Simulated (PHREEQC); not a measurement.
Part of a PHREEQC output (ion-association model, wateq4f.dat) (species under 1e-09 mol/kgw left out):

```
Initial solution 1.

-----------------------------Solution composition------------------------------

	Elements           Molality       Moles

	F                 6.891e-02   6.891e-02
	N(-3)             1.160e-02   1.160e-02
	Na                1.100e-04   1.100e-04
	P                 6.100e-03   6.100e-03
	Si                5.800e-03   5.800e-03

----------------------------Description of solution----------------------------

                                       pH  =   2.233      Charge balance
                                       pe  =   4.000
                        Activity of water  =   0.999
                 Ionic strength (mol/kgw)  =   2.416e-02
                       Mass of water (kg)  =   1.000e+00
                 Total alkalinity (eq/kg)  =  -6.330e-02
                       Temperature (°C)  =  35.00
                  Electrical balance (eq)  =  -7.961e-13
 Percent error, 100*(Cat-|An|)/(Cat+|An|)  =  -0.00
                               Iterations  =  12
                                  Total H  = 1.111111e+02
                                  Total O  = 5.553062e+01

----------------------------Distribution of species----------------------------

                                               Log       Log       Log    mole V
   Species          Molality    Activity  Molality  Activity     Gamma  cm³/mol

   H+              6.647e-03   5.854e-03    -2.177    -2.233    -0.055      0.00
   H2O             5.551e+01   9.989e-01     1.744    -0.000     0.000     18.12
F             6.891e-02
   HF              2.757e-02   2.773e-02    -1.560    -1.557     0.002     (0)
   SiF6-2          5.800e-03   3.210e-03    -2.237    -2.493    -0.257     (0)
   F-              3.077e-03   2.629e-03    -2.512    -2.580    -0.068     (0)
   H2F2            1.380e-03   1.388e-03    -2.860    -2.858     0.002     (0)
   HF2-            3.495e-04   2.986e-04    -3.456    -3.525    -0.068     (0)
   NaF             1.422e-07   1.430e-07    -6.847    -6.845     0.002     (0)
N(-3)         1.160e-02
   NH4+            1.160e-02   9.963e-03    -1.936    -2.002    -0.066     (0)
   NH3             1.919e-09   1.919e-09    -8.717    -8.717     0.000     (0)
Na            1.100e-04
   Na+             1.099e-04   9.456e-05    -3.959    -4.024    -0.065     (0)
   NaF             1.422e-07   1.430e-07    -6.847    -6.845     0.002     (0)
P             6.100e-03
   H2PO4-          3.330e-03   2.879e-03    -2.478    -2.541    -0.063     (0)
   H3PO4           2.770e-03   2.785e-03    -2.558    -2.555     0.002     (0)
   HPO4-2          5.825e-08   3.224e-08    -7.235    -7.492    -0.257     (0)
Si            5.800e-03
   SiF6-2          5.800e-03   3.210e-03    -2.237    -2.493    -0.257     (0)
   H4SiO4          1.321e-08   1.329e-08    -7.879    -7.877     0.002     (0)

------------------------------Saturation indices-------------------------------

  Phase               SI** log IAP   log K(308 K,   1 atm)

  Chalcedony       -4.44     -7.88   -3.44  SiO2
  Cristobalite     -4.42     -7.88   -3.46  SiO2
  H2(g)           -12.47    -15.66   -3.19  H2
  H2O(g)           -1.26     -0.00    1.26  H2O
  NH3(g)          -10.29     -8.72    1.58  NH3
  O2(g)           -54.99    -57.94   -2.96  O2
  Quartz           -4.04     -7.88   -3.84  SiO2
  Silicagel        -4.96     -7.88   -2.91  SiO2
  SiO2(a)          -5.24     -7.88   -2.63  SiO2

**For a gas, SI = log10(fugacity). Fugacity = pressure * phi / 1 atm.
  For ideal gases, phi = 1.
```

Q: What share of the P does its main species hold, and what mean charge does dissolved P carry?

A: H2PO4- holds 55 % of the P; over all its species the charge per P is -0.55.

This is a speciation only: nothing precipitates in the calculation. Complexes and solids missing from the database can't appear. H3PO4, which wateq4f.dat lacks, is added to it with the constant of phreeqc.dat. SiF6-2 is the database's only silicon fluoride. Rows of some solids may be left out of the saturation table. The pe isn't typed and stays at its default of 4, so the indices of metals, sulfur and redox gases mean little. Solids whose constants lack an enthalpy keep their 25 °C log K in the table.
